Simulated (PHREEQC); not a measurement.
Part of a PHREEQC output (ion-association model, wateq4f.dat) (species under 1e-09 mol/kgw left out):

```
Initial solution 1.

-----------------------------Solution composition------------------------------

	Elements           Molality       Moles

	Cu(2)             3.400e-03   3.400e-03
	N(5)              6.800e-03   6.800e-03
	Na                1.260e-02   1.260e-02
	S(6)              6.300e-03   6.300e-03

----------------------------Description of solution----------------------------

                                       pH  =   5.195      Charge balance
                                       pe  =   4.000
                        Activity of water  =   1.000
                 Ionic strength (mol/kgw)  =   2.540e-02
                       Mass of water (kg)  =   1.000e+00
                 Total alkalinity (eq/kg)  =   9.691e-16
                       Temperature (°C)  =  20.00
                  Electrical balance (eq)  =   1.419e-15
 Percent error, 100*(Cat-|An|)/(Cat+|An|)  =   0.00
                               Iterations  =  10
                                  Total H  = 1.110125e+02
                                  Total O  = 5.555183e+01

----------------------------Distribution of species----------------------------

                                               Log       Log       Log    mole V
   Species          Molality    Activity  Molality  Activity     Gamma  cm³/mol

   H+              7.243e-06   6.384e-06    -5.140    -5.195    -0.055      0.00
   OH-             1.244e-09   1.063e-09    -8.905    -8.973    -0.068     (0)
   H2O             5.551e+01   9.995e-01     1.744    -0.000     0.000     18.05
Cu(2)         3.400e-03
   Cu+2            2.558e-03   1.453e-03    -2.592    -2.838    -0.246     (0)
   CuSO4           8.340e-04   8.389e-04    -3.079    -3.076     0.003     (0)
   CuOH+           2.653e-06   2.275e-06    -5.576    -5.643    -0.067     (0)
   Cu2(OH)2+2      2.504e-06   1.367e-06    -5.601    -5.864    -0.263     (0)
   Cu(OH)2         7.400e-07   7.443e-07    -6.131    -6.128     0.003     (0)
N(5)          6.800e-03
   NO3-            6.800e-03   5.792e-03    -2.167    -2.237    -0.070     (0)
Na            1.260e-02
   Na+             1.242e-02   1.070e-02    -1.906    -1.971    -0.065     (0)
   NaSO4-          1.758e-04   1.521e-04    -3.755    -3.818    -0.063     (0)
S(6)          6.300e-03
   SO4-2           5.288e-03   2.928e-03    -2.277    -2.533    -0.257     (0)
   CuSO4           8.340e-04   8.389e-04    -3.079    -3.076     0.003     (0)
   NaSO4-          1.758e-04   1.521e-04    -3.755    -3.818    -0.063     (0)
   HSO4-           1.898e-06   1.633e-06    -5.722    -5.787    -0.065     (0)

------------------------------Saturation indices-------------------------------

  Phase               SI** log IAP   log K(293 K,   1 atm)

  Antlerite         1.44      9.73    8.29  Cu3(OH)4SO4
  Brochantite       1.94     17.28   15.34  Cu4(OH)6SO4
  Chalcanthite     -2.71     -5.37   -2.66  CuSO4:5H2O
  Cu(OH)2          -1.28      7.55    8.83  Cu(OH)2
  Cu2(OH)3NO3      -1.79      7.67    9.46  Cu2(OH)3NO3
  CuOCuSO4         -9.79      2.18   11.97  CuO:CuSO4
  CuSO4            -8.61     -5.37    3.24  CuSO4
  H2(g)           -18.39    -21.52   -3.13  H2
  H2O(g)           -1.64     -0.00    1.64  H2O
  Langite          -0.00     17.28   17.29  Cu4(OH)6SO4:H2O
  Mirabilite       -5.13     -6.48   -1.35  Na2SO4:10H2O
  O2(g)           -48.13    -50.99   -2.85  O2
  Tenorite         -0.26      7.55    7.81  CuO
  Thenardite       -6.30     -6.47   -0.17  Na2SO4

**For a gas, SI = log10(fugacity). Fugacity = pressure * phi / 1 atm.
  For ideal gases, phi = 1.
```

Q: What share of the S does its main species hold, and what mean charge does dissolved S carry?

A: SO4-2 holds 84 % of the S; over all its species the charge per S is -1.71.

No solid was allowed to form. Examples of supersaturated solids here: Brochantite, Antlerite. Others may be too. Species that the database lacks are ignored. Rows of some solids may be left out of the saturation table. The pe isn't typed and stays at its default of 4, so the indices of metals, sulfur and redox gases mean little.
